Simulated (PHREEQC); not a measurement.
Part of a PHREEQC output (ion-association model, phreeqc.dat) (species under 1e-09 mol/kgw left out):

```
Initial solution 1.

-----------------------------Solution composition------------------------------

	Elements           Molality       Moles

	C(4)              3.400e-05   3.400e-05
	K                 2.400e-02   2.400e-02
	Na                6.800e-05   6.800e-05
	P                 2.400e-02   2.400e-02

----------------------------Description of solution----------------------------

                                       pH  =   4.768      Charge balance
                                       pe  =   4.000
    Specific Conductance (µS/cm,  25°C)  = 2295
                        Density (g/cm³)  =   0.99929
                               Volume (L)  =   1.00398
                        Activity of water  =   0.999
                 Ionic strength (mol/kgw)  =   2.422e-02
                       Mass of water (kg)  =   1.000e+00
                 Total alkalinity (eq/kg)  =   6.800e-05
                       Total CO2 (mol/kg)  =   3.400e-05
                       Temperature (°C)  =  25.00
                  Electrical balance (eq)  =   1.126e-16
 Percent error, 100*(Cat-|An|)/(Cat+|An|)  =   0.00
                               Iterations  =  10
                                  Total H  = 1.110604e+02
                                  Total O  = 5.560229e+01

----------------------------Distribution of species----------------------------

                                               Log       Log       Log    mole V
   Species          Molality    Activity  Molality  Activity     Gamma  cm³/mol

   H+              1.934e-05   1.706e-05    -4.714    -4.768    -0.054      0.00
   H2O             5.551e+01   9.992e-01     1.744    -0.000     0.000     18.07
C(4)          3.400e-05
   CO2             3.300e-05   3.319e-05    -4.481    -4.479     0.002     34.43
   HCO3-           9.975e-07   8.644e-07    -6.001    -6.063    -0.062     24.85
K             2.400e-02
   K+              2.400e-02   2.057e-02    -1.620    -1.687    -0.067      9.11
   KHPO4-          3.475e-06   3.011e-06    -5.459    -5.521    -0.062     38.25
Na            6.800e-05
   Na+             6.799e-05   5.872e-05    -4.168    -4.231    -0.064     -1.30
   NaHPO4-         9.920e-09   8.596e-09    -8.004    -8.066    -0.062     35.23
P             2.400e-02
   H2PO4-          2.381e-02   2.063e-02    -1.623    -1.685    -0.062     33.35
   HPO4-2          1.344e-04   7.508e-05    -3.872    -4.124    -0.253      7.18
   H3PO4           5.154e-05   5.183e-05    -4.288    -4.285     0.002     47.41
   KHPO4-          3.475e-06   3.011e-06    -5.459    -5.521    -0.062     38.25
   NaHPO4-         9.920e-09   8.596e-09    -8.004    -8.066    -0.062     35.23

------------------------------Saturation indices-------------------------------

  Phase               SI** log IAP   log K(298 K,   1 atm)

  CO2(g)           -3.01     -4.48   -1.47  CO2
  H2(g)           -17.58    -20.69   -3.10  H2
  H2O(g)           -1.50     -0.00    1.50  H2O
  O2(g)           -48.12    -51.01   -2.89  O2

**For a gas, SI = log10(fugacity). Fugacity = pressure * phi / 1 atm.
  For ideal gases, phi = 1.
```

Q: What share of the C does its main species hold, and what mean charge does dissolved C carry?

A: CO2 holds 97 % of the C; over all its species the charge per C is -0.03.

No solid was allowed to form. Species that the database lacks are ignored. Rows of some solids may be left out of the saturation table. The pe isn't typed and stays at its default of 4, so the indices of metals, sulfur and redox gases mean little.
